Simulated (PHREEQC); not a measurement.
PHREEQC input (ion-association model, phreeqc.dat):

```
SOLUTION 1
  temp 10
  units mmol/kgw
  pH 7 charge
END
USE solution 1
INCREMENTAL_REACTIONS true
KINETICS 1
  Quartz
    -formula SiO2
    -m0 0.11
    -parms 2.6 1
  -steps 40000 23400 36600 59000 93000 148000 234000 366000 590000 930000 1.48e+06 2.34e+06 3.66e+06 5.9e+06 9.3e+06 1.48e+07
  -cvode true
EQUILIBRIUM_PHASES 1
  CO2(g) -0.5 10
  O2(g) -0.68 10
SELECTED_OUTPUT 1
  -reset false
  -pH true
  -pe true
  -ionic_strength true
  -water true
  -kinetic_reactants Quartz
  -totals C Si C(-4) C(4)
  -molalities H+ H4SiO4 CO3-2 OH- O2 HCO3- CO2 (CO2)2 H3SiO4- H2SiO4-2
  -saturation_indices Quartz SiO2(a)
PRINT
  -reset false
END
```

Selected output (columns that matter, 11 of 16 rows; time (s) added in front):

```
time (s)	Si	m_H4SiO4	si_Quartz	si_SiO2(a)	dk_Quartz
40000	3.3978e-11	3.3978e-11	-6.2556	-7.6269	-3.3978e-11
100000	8.4944e-11	8.4944e-11	-5.8576	-7.2289	-3.1089e-11
159000	1.3506e-10	1.3506e-10	-5.6562	-7.0275	-5.0117e-11
252000	2.1406e-10	2.1406e-10	-5.4562	-6.8275	-7.8997e-11
634000	5.3854e-10	5.3854e-10	-5.0555	-6.4268	-1.9877e-10
1.59e+06	1.3506e-09	1.3506e-09	-4.6562	-6.0275	-5.0116e-10
2.52e+06	2.1405e-09	2.1405e-09	-4.4562	-5.8275	-7.8995e-10
4e+06	3.3976e-09	3.3976e-09	-4.2556	-5.6269	-1.2571e-09
1e+07	8.4936e-09	8.4936e-09	-3.8577	-5.229	-3.1085e-09
2.52e+07	2.1401e-08	2.1401e-08	-3.4563	-4.8276	-7.8968e-09
4e+07	3.3965e-08	3.3965e-08	-3.2557	-4.627	-1.2564e-08
```

At this temperature some constants are extrapolated from 25 °C, and those without enthalpy data are left unchanged.
